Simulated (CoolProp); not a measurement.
A single-stage vapour-compression cycle with the fluid: evaporating at 328.15 K (dew point), condensing at 376.15 K (bubble point), superheat 0 K, subcooling 8 K, compressor efficiency 0.7, no pressure losses. The same conditions are run with several fluids, on thermodynamics alone (safety and materials aside).

Model: reference Helmholtz-energy equation of state of each fluid (R141b: Lemmon 2006; methanol: de Reuck 1993; cyclopropane: Polt 1992; chlorine: Thol 2021; n-heptane: Span 2003; 1-butene: Lemmon 2005), in CoolProp. The equations of Platzer and Polt are older, rougher fits.

Problem. Rank R141b, methanol, cyclopropane, chlorine, n-heptane, 1-butene by cooling COP, highest first.

Solution. methanol (4.37), R141b (4.15), n-heptane (4.07), chlorine (3.80), 1-butene (3.70), cyclopropane (3.54)

| fluid | pressure ratio | discharge temperature (K) | refrigerating effect (kJ/kg) | volumetric capacity (kJ/m³) |
|---|---|---|---|---|
| R141b | 3.40 | 383.4 | 161 | 1570 |
| methanol | 5.64 | 459.9 | 1000 | 848 |
| cyclopropane | 2.55 | 392.4 | 240 | 7090 |
| chlorine | 2.52 | 434.7 | 177 | 9010 |
| n-heptane | 5.02 | 376.2 | 248 | 214 |
| 1-butene | 2.80 | 380.2 | 218 | 3560 |

The compression ends wet for: n-heptane.
